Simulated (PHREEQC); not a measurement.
Part of a PHREEQC output (ion-association model, phreeqc.dat) (species under 1e-09 mol/kgw left out):

```
Initial solution 1.

-----------------------------Solution composition------------------------------

	Elements           Molality       Moles

	Cl                1.300e-03   1.300e-03
	F                 9.400e-01   9.400e-01
	N(-3)             3.000e-01   3.000e-01
	Si                1.500e-01   1.500e-01
	Tma               1.100e-02   1.100e-02

----------------------------Description of solution----------------------------

                                       pH  =   2.490      Charge balance
                                       pe  =   4.000
    Specific Conductance (µS/cm,   5°C)  = 10492
                        Density (g/cm³)  =   1.01867
                               Volume (L)  =   1.00953
                        Activity of water  =   0.991
                 Ionic strength (mol/kgw)  =   4.652e-01
                       Mass of water (kg)  =   1.000e+00
                 Total alkalinity (eq/kg)  =  -6.303e-01
                       Temperature (°C)  =   5.00
                           Pressure (atm)  = 50.00
                  Electrical balance (eq)  =  -2.006e-09
 Percent error, 100*(Cat-|An|)/(Cat+|An|)  =  -0.00
                               Iterations  =  13
                                  Total H  = 1.122427e+02
                                  Total O  = 5.550622e+01

----------------------------Distribution of species----------------------------

                                               Log       Log       Log    mole V
   Species          Molality    Activity  Molality  Activity     Gamma  cm³/mol

   H+              4.190e-03   3.236e-03    -2.378    -2.490    -0.112      0.00
   H2O             5.551e+01   9.914e-01     1.744    -0.004     0.000     17.97
Cl            1.300e-03
   Cl-             1.300e-03   8.621e-04    -2.886    -3.064    -0.178     17.57
F             9.400e-01
   SiF6-2          1.500e-01   3.454e-02    -0.824    -1.462    -0.638     42.31
   HF              2.515e-02   2.799e-02    -1.600    -1.553     0.047     11.38
   F-              1.293e-02   8.360e-03    -1.889    -2.078    -0.189     -1.25
   HF2-            9.631e-04   7.121e-04    -3.016    -3.147    -0.131     21.14
N(-3)         3.000e-01
   NH4+            3.000e-01   1.823e-01    -0.523    -0.739    -0.216     17.54
   NH3             6.244e-09   6.950e-09    -8.205    -8.158     0.047     23.14
Si            1.500e-01
   SiF6-2          1.500e-01   3.454e-02    -0.824    -1.462    -0.638     42.31
Tma           1.100e-02
   Tma+            1.100e-02   7.298e-03    -1.959    -2.137    -0.178     (0)

------------------------------Saturation indices-------------------------------

  Phase               SI** log IAP   log K(278 K,  50 atm)

  Chalcedony       -6.22    -10.02   -3.80  SiO2
  H2(g)           -13.00    -16.06   -3.06  H2
  H2O(g)           -2.04     -0.00    2.04  H2O
  NH3(g)          -10.39     -8.16    2.23  NH3
  O2(g)           -64.48    -67.22   -2.74  O2
  Quartz           -5.72    -10.02   -4.29  SiO2
  SiO2(a)          -7.11    -10.02   -2.91  SiO2

**For a gas, SI = log10(fugacity). Fugacity = pressure * phi / 1 atm.
  For ideal gases, phi = 1.
```

What share of the F does its main species hold, and what mean charge does dissolved F carry?

SiF6-2 holds 96 % of the F; over all its species the charge per F is -0.33.

This is a speciation only: nothing precipitates in the calculation. Species that the database lacks are ignored. Under pressure, the constants of complexes without a molar volume in the database are unreliable. (CH3)4N+ isn't in the database: it is added as a free cation with an ion size of 4 Å. Constants without temperature data keep their 25 °C values here. SiF6-2 is the database's only silicon fluoride. Rows of some solids may be left out of the saturation table. The pe isn't typed and stays at its default of 4, so the indices of metals, sulfur and redox gases mean little. The printed conductance leaves out ions that have no diffusion coefficient in the database. Solids whose constants lack an enthalpy keep their 25 °C log K in the table. Solids without a molar volume get a wrong pressure term in the table.
